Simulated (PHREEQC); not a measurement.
Predominance of Fe at 25 °C: total Fe 1e-05 mol/kgw, in an inert sodium salt; pH is set by adding NaOH or an inert acid, and the ionic strength runs from 0.010 to 0.33 mol/kgw over the map. No CO2 enters from the air. The second axis is log10 of total P in mol/kgw; Fe is present as Fe(3), under 0.21 atm of O2. Solids allowed: Hematite, Strengite. Others were left out.  Each point names the form that holds most of the Fe.

Computed with PHREEQC (ion-association model, wateq4f.dat).

```
log total P | pH from 1 to 9 in steps of 0.5
  -1.2 | b b b c c a a a a a a a a a a a a
 -1.53 | b b b c c a a a a a a a a a a a a
 -1.87 | b b b c a a a a a a a a a a a a a
  -2.2 | b b b a a a a a a a a a a a a a a
 -2.53 | b b b a a a a a a a a a a a a a a
 -2.87 | b b a a a a a a a a a a a a a a a
  -3.2 | b b a a a a a a a a a a a a a a a
 -3.53 | b b a a a a a a a a a a a a a a a
 -3.87 | d a a a a a a a a a a a a a a a a
  -4.2 | d a a a a a a a a a a a a a a a a
 -4.53 | d a a a a a a a a a a a a a a a a
 -4.87 | d a a a a a a a a a a a a a a a a
  -5.2 | d a a a a a a a a a a a a a a a a
```

Key: a = Hematite (solid), b = FeH2PO4+2, c = Strengite (solid), d = Fe+3.

Phases and species missing from the database can't appear, and slow reactions may keep a real system off this map. H3PO4, which wateq4f.dat lacks, is added to it with the constant of phreeqc.dat.
